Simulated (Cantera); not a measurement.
A closed system holds: 1 mol HMDSO, a varied amount of O3, 180 mol N2, equilibrated at 133 Pa.

These are equilibrium values from Cantera (NASA tables, ideal gas, pure condensed phases), not measurements of a reactor. Candidate condensed phases: C, C6H6, C7H8, C8H18, H2O, Si, SiC, SiO2, Si2N2O, Si3N4; 151 gas species. The feed counts by its element totals alone. N2 is the only nitrogen source here; it is nearly inert below about 1500 K, so the nitride shown seldom forms there in practice. Mutual solubility and eutectic melting of coexisting phases are not modelled. The tables hold silica as quartz up to 1696 K and as liquid above; real silica turns to tridymite and cristobalite and melts near 1996 K. The numbers say what is thermodynamically allowed, not how fast it happens.

Stable condensed phases, one row left out:

```
T in K \ n(O3) in mol
         0.63 0.76 0.91  1.1  1.3  1.6  1.9  2.3  2.8  3.4
   1800     A    A    A    B    B    B    B    C    C    D
   1725     A    A    A    B    B    B    B    B    D    D
   1650     A    A    A    B    B    B    B    B    D    D
   1575     A    A    A    B    B    B    E    F    D    D
   1500     A    A    A    E    E    E    E    F    D    D
   1425     A    A    A    E    E    E    E    G    G    D
   1275     H    H    H    H    H    H    H    G    G    D
   1200     H    H    H    H    H    H    H    G    G    D
   1125     H    H    H    H    H    H    H    G    G    D
   1050     H    H    H    H    H    H    H    G    G    D
```

A: C + SiC; B: SiC; C: gas only; D: SiO2; E: SiC + Si2N2O; F: Si2N2O; G: SiO2 + Si2N2O; H: C + Si2N2O.

Problem. Give the row for 1350 K.

Solution. 0.63: C + Si2N2O; 0.76: C + Si2N2O; 0.91: C + Si2N2O; 1.1: C + Si2N2O; 1.3: C + Si2N2O; 1.6: C + Si2N2O; 1.9: C + Si2N2O; 2.3: SiO2 + Si2N2O; 2.8: SiO2 + Si2N2O; 3.4: SiO2.
